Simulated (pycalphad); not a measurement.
An equivalent pycalphad script:

```python
from pycalphad import Database, equilibrium, calculate, variables as v
import numpy as np
db = Database('COST507.tdb')
comps = ['AL', 'N', 'VA']
phases = ['ALN', 'FCC_A1', 'GAS', 'LIQUID']
eq = equilibrium(db, comps, phases, {v.X('N'): 0.0899, v.T: np.arange(1850, 499, -75), v.P: 101325, v.N: 1}, output=['HM', 'SM'])
```

CALPHAD calculation (pycalphad, COST 507 light-alloy database (1999)), 1 atm. The database dates from 1999; later assessments differ in places, in temperatures and in the compounds included. Amounts are mole fractions of atoms. Diffusion is slow at the low end, where real alloys seldom reach equilibrium.

Results at three of the temperatures:

```
T = 1475.00 K, P = 101325 Pa, N = 1 mol of atoms
G = -101868 J/mol, H = 14005 J/mol, S = 78.56 J/(mol K)  (SER reference)
chemical potentials (J/mol): Al -80776, N -315394
phase             fraction      x(Al)       x(N)
LIQUID              0.8214     0.9993   0.000706
ALN                 0.1786     0.5000     0.5000
```

```
T = 1400.00 K, P = 101325 Pa, N = 1 mol of atoms
G = -96035 J/mol, H = 11715 J/mol, S = 76.96 J/(mol K)  (SER reference)
chemical potentials (J/mol): Al -74389, N -315174
phase             fraction      x(Al)       x(N)
LIQUID              0.8213     0.9994    0.00064
ALN                 0.1787     0.5000     0.5000
```

```
T = 1025.00 K, P = 101325 Pa, N = 1 mol of atoms
G = -68864 J/mol, H = 289 J/mol, S = 67.47 J/(mol K)  (SER reference)
chemical potentials (J/mol): Al -44528, N -315227
phase             fraction      x(Al)       x(N)
LIQUID              0.8207     0.9997   0.000318
ALN                 0.1793     0.5000     0.5000
```

Changes of the phase set, refined by bisection:

```json
[
 {"T (°C)": "660.2", "phases above": "ALN + LIQUID", "phases below": "ALN + FCC_A1"}
]
```

Database names, with the compositions (at.%) that they take in these runs: ALN: Al 50 N 50. FCC_A1 is fcc.
